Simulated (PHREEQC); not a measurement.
Predominance of Cd at 25 °C: total Cd 2e-05 mol/kgw, in an inert sodium salt; pH is set by adding NaOH or an inert acid, and the ionic strength runs from 0.010 to 0.54 mol/kgw over the map. No CO2 enters from the air. The second axis is log10 of total C(4) in mol/kgw; Cd is present as Cd, under 0.21 atm of O2. Solids allowed: Cd(OH)2, Otavite. Others were left out.  Each point names the form that holds most of the Cd.

Computed with PHREEQC (ion-association model, wateq4f.dat).

Question: Which form predominates at each of these points? (1) pH 13, log total C(4) -7; (2) pH 10.75, log total C(4) -1; (3) pH 8.5, log total C(4) -2.5.

Answer: (1) Cd(OH)2 (solid); (2) Otavite (solid); (3) Otavite (solid).

Phases and species missing from the database can't appear, and slow reactions may keep a real system off this map.
